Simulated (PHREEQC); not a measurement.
Predominance of Fe at 25 °C: total Fe 2e-05 mol/kgw, in an inert sodium salt; pH is set by adding NaOH or an inert acid, and the ionic strength runs from 0.010 to 0.15 mol/kgw over the map. No CO2 enters from the air. The second axis is pe, inside the stability field of water, with full redox equilibrium. Solids allowed: Goethite, Magnetite. Others were left out.  Each point names the form that holds most of the Fe.

Equilibrium calculation in PHREEQC: ion-association model, wateq4f.dat.

### Question
At pe = -4, how does the predominant form change with pH (grid from 5 to 13, step 1)?

### Answer
Fe+2 at pH 5 to 6; Magnetite (solid) at pH 7 to 10; Goethite (solid) at pH 11 to 13.

### Question
At pe = 6.5, how does the predominant form change with pH (grid from 1 to 13, step 1)?

### Answer
Fe+2 at pH 1 to 3; Goethite (solid) at pH 4 to 13.

Phases and species missing from the database can't appear, and slow reactions may keep a real system off this map.  Solid Fe(OH)2 and iron metal are not in the database.
